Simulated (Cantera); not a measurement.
Charge: 1 mol CHF3, equilibrated at 2975 K and 0.000920 bar.

Equilibrium computed with Cantera from the NASA thermochemical tables; the gas is ideal and each condensed phase is pure. Candidate condensed phases: C, C6H6, C7H8, C8H18; 95 gas species. Kinetics and transport are ignored.

Base state: F 0.576, HF 0.227, C3 0.0634, H 0.0541, CF 0.0396, C 0.0271, C2 0.0103, CF2 0.00131 (mole fractions); condensed: gas only.

Task: What changes in the equilibrium state with this change: temperature from 2975 K to 1398.15 K?

Result: 
```csv
species,before,after
HF,0.227,0.667
CF4,<1e-9,0.333
CF2,0.00131,0.000159
F,0.576,4.47e-5
C3,0.0634,<1e-9
C,0.0271,<1e-9
CF,0.0396,2.75e-9
H,0.0541,4.56e-9
C2,0.0103,<1e-9
C5,0.000421,<1e-9
C2H,0.000203,<1e-9
"C(graphite), mol",0,0.500
```
Gases not in the tables: C2F6 and larger saturated fluorocarbons.

Task: What changes in the equilibrium state with this change: temperature from 2975 K to 1475 K?

Result: 
| species | before | after |
|---|---|---|
| HF | 0.227 | 0.666 |
| CF4 | <1e-9 | 0.333 |
| CF2 | 0.00131 | 0.000556 |
| F | 0.576 | 0.000184 |
| C3 | 0.0634 | <1e-9 |
| C | 0.0271 | <1e-9 |
| C2 | 0.0103 | <1e-9 |
| H | 0.0541 | 1.51e-8 |
| CF | 0.0396 | 2.42e-8 |
| C5 | 0.000421 | <1e-9 |
| C2H | 0.000203 | <1e-9 |
| C4 | 0.000125 | <1e-9 |
| H2 | 0.000126 | 1.25e-9 |
| C(graphite), mol | 0 | 0.500 |
Gases not in the tables: C2F6 and larger saturated fluorocarbons.

Task: What changes in the equilibrium state with this change: temperature from 2975 K to 2348 K?

Result: 
```json
[
 {"species": "F", "before": "0.576", "after": "0.532"},
 {"species": "HF", "before": "0.227", "after": "0.364"},
 {"species": "CF2", "before": "0.00131", "after": "0.0917"},
 {"species": "C3", "before": "0.0634", "after": "4.33e-5"},
 {"species": "C2", "before": "0.0103", "after": "3.88e-6"},
 {"species": "C", "before": "0.0271", "after": "1.95e-5"},
 {"species": "H", "before": "0.0541", "after": "0.000156"},
 {"species": "CF", "before": "0.0396", "after": "0.0105"},
 {"species": "CF4", "before": "<1e-9", "after": "0.000471"},
 {"species": "C4", "before": "0.000125", "after": "1.41e-8"},
 {"species": "C5", "before": "0.000421", "after": "6.38e-8"},
 {"species": "C(graphite), mol", "before": "0", "after": "0.717"}
]
```
